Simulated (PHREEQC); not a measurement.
PHREEQC input (ion-association model, wateq4f.dat):

```
SOLUTION 1
  temp 25
  units mol/kgw
  pH 7 charge
  N(5) 0.13
  Ag 0.13
END
```

Output (species under 1e-08 mol/kgw left out):

```
Initial solution 1.

-----------------------------Solution composition------------------------------

	Elements           Molality       Moles

	Ag                1.300e-01   1.300e-01
	N(5)              1.300e-01   1.300e-01

----------------------------Description of solution----------------------------

                                       pH  =   6.530      Charge balance
                                       pe  =   4.000
                        Activity of water  =   0.996
                 Ionic strength (mol/kgw)  =   1.256e-01
                       Mass of water (kg)  =   1.000e+00
                 Total alkalinity (eq/kg)  =   1.726e-16
                       Temperature (°C)  =  25.00
                  Electrical balance (eq)  =  -8.161e-12
 Percent error, 100*(Cat-|An|)/(Cat+|An|)  =  -0.00
                               Iterations  =   4
                                  Total H  = 1.110124e+02
                                  Total O  = 5.589622e+01

----------------------------Distribution of species----------------------------

                                               Log       Log       Log    mole V
   Species          Molality    Activity  Molality  Activity     Gamma  cm³/mol

   H+              3.617e-07   2.952e-07    -6.442    -6.530    -0.088      0.00
   OH-             4.538e-08   3.377e-08    -7.343    -7.472    -0.128     (0)
   H2O             5.551e+01   9.957e-01     1.744    -0.002     0.000     18.07
Ag            1.300e-01
   Ag+             1.256e-01   9.652e-02    -0.901    -1.015    -0.114     (0)
   AgNO3           4.436e-03   4.566e-03    -2.353    -2.340     0.013     (0)
   AgOH            3.163e-07   3.256e-07    -6.500    -6.487     0.013     (0)
N(5)          1.300e-01
   NO3-            1.256e-01   9.224e-02    -0.901    -1.035    -0.134     (0)
   AgNO3           4.436e-03   4.566e-03    -2.353    -2.340     0.013     (0)

------------------------------Saturation indices-------------------------------

  Phase               SI** log IAP   log K(298 K,   1 atm)

  Ag2O             -1.55     11.03   12.58  Ag2O
  AgMetal           8.49     -5.02  -13.51  Ag
  H2(g)           -21.06    -24.21   -3.15  H2
  H2O(g)           -1.51     -0.00    1.51  H2O
  O2(g)           -41.07    -43.96   -2.89  O2

**For a gas, SI = log10(fugacity). Fugacity = pressure * phi / 1 atm.
  For ideal gases, phi = 1.
```

No solid was allowed to form. Rows of some solids may be left out of the saturation table. The pe isn't typed and stays at its default of 4, so the indices of metals, sulfur and redox gases mean little.
